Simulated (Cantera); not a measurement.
Charge: 1 mol TEOS, 0.8 mol NO, 0.14 mol H2.

Method: chemical equilibrium by Gibbs-energy minimisation in Cantera with the NASA 1993 tables (ideal gas, pure condensed phases). Candidate condensed phases: C, C6H6, C7H8, C8H18, H2O, Si, SiC, SiO2, Si2N2O, Si3N4; 151 gas species. The feed counts by its element totals alone. Mutual solubility and eutectic melting of coexisting phases are not modelled. The tables hold silica as quartz up to 1696 K and as liquid above; real silica turns to tridymite and cristobalite and melts near 1996 K. Equilibrium is a limit: real reactors are often held back by kinetics, nucleation or transport.

**Question.** What condenses at these points (T in K, P in Pa): (1248, 5); (1148, 26); (998, 710); (1198, 5); (948, 100000); (648, 100000); (798, 19000)?

**Answer.** 
| T (K) | P in Pa | condensed phases | Si condensed (%) |
|---|---|---|---|
| 1248 | 5 | C + SiC | 99.7 |
| 1148 | 26 | C + SiO2 + Si2N2O | 100.0 |
| 998 | 710 | C + SiO2 | 100.0 |
| 1198 | 5 | C + SiC + Si2N2O | 99.8 |
| 948 | 100000 | C + SiO2 | 100.0 |
| 648 | 100000 | C + SiO2 | 100.0 |
| 798 | 19000 | C + SiO2 | 100.0 |
